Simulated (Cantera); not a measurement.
What does this Cantera script print?

```python
import numpy as np
import cantera as ct

gas_names = """
    C CF CF2 CF3 CF4 C2 C2F2 C2F4 C3 C4 C5 F F2
""".split()
cond_names = """
    C(gr)
""".split()


# ... load() reads the species with a 1 bar reference pressure and builds the phases ...
atoms = {
    'C2F6': {'C': 2, 'F': 6},
    'F2': {'F': 2},
}
top_T = {'C(gr)': 4500}  # K; cautious upper limits of use, not melting points


# ... equilibrate(T, P, feed) seeds the gas with the atoms and calls Mixture.equilibrate('TP', solver="vcs", rtol=1e-11, max_steps=5000) ...
results = []
feed = {'C2F6': 1, 'F2': 0.21}  # mol
P = 5500  # Pa
for T in [1473, 1623, 1773, 1923, 2073, 2223, 2373, 2523, 2673, 2823, 2973, 3123]:
    mix = equilibrate(T, P, feed)
    results.append((T, P, feed, dict(zip(mix.species_names, mix.species_moles))))

top = {s: max(r[3][s] / sum(r[3][g] for g in gas_names) for r in results) for s in gas_names}
cols = sorted((s for s in top if top[s] > 0.0001), key=lambda s: -top[s])[:7]
seen = [c for c in cond_names if any(r[3].get(c, 0) > 1e-12 for r in results)]
print("log10 of partial pressures in bar; condensed amounts in mol")
print(f"{'T/K':>10s}" + "".join(f"{s[:9]:>10s}" for s in cols + seen))
for T, P, feed, n in results:
    ng = sum(n[g] for g in gas_names)
    print(f"{T:10.4g}" + "".join(f"{np.log10(max(n[s] / ng * P / 1e5, 1e-99)):10.3f}" for s in cols)
          + "".join(f"{n.get(c, 0):10.4g}" for c in seen))
```

It prints:

```
log10 of partial pressures in bar; condensed amounts in mol
       T/K       CF4         F       CF2        CF       CF3        C3         C     C(gr)
      1473    -1.260    -6.222    -5.177   -10.112    -5.593   -18.267   -17.223    0.3949
      1623    -1.260    -5.184    -4.263    -8.524    -4.851   -15.553   -14.869    0.3941
      1773    -1.263    -4.323    -3.508    -7.208    -4.238   -13.305   -12.914    0.3904
      1923    -1.274    -3.597    -2.878    -6.103    -3.728   -11.415   -11.266    0.3758
      2073    -1.309    -2.983    -2.354    -5.165    -3.313    -9.804    -9.858    0.3307
      2223    -1.409    -2.468    -1.938    -4.374    -3.006    -8.417    -8.640    0.2152
      2373    -1.642    -2.048    -1.664    -3.742    -2.856    -7.295    -7.606         0
      2523    -2.042    -1.667    -1.642    -3.417    -2.931    -7.035    -6.938         0
      2673    -2.836    -1.537    -1.643    -2.940    -3.228    -5.611    -5.946         0
      2823    -3.743    -1.467    -1.751    -2.574    -3.645    -4.379    -5.073    0.1729
      2973    -4.675    -1.403    -1.967    -2.365    -4.138    -3.632    -4.408    0.4348
      3123    -5.658    -1.381    -2.234    -2.212    -4.689    -2.960    -3.807    0.2891
```

These are equilibrium values from Cantera (NASA tables, ideal gas, pure condensed phases), not measurements of a reactor. The feed counts by its element totals alone. The tables' values for C2F4 are old estimates; treat these amounts as uncertain. Gases not in the tables: C2F6 and larger saturated fluorocarbons.
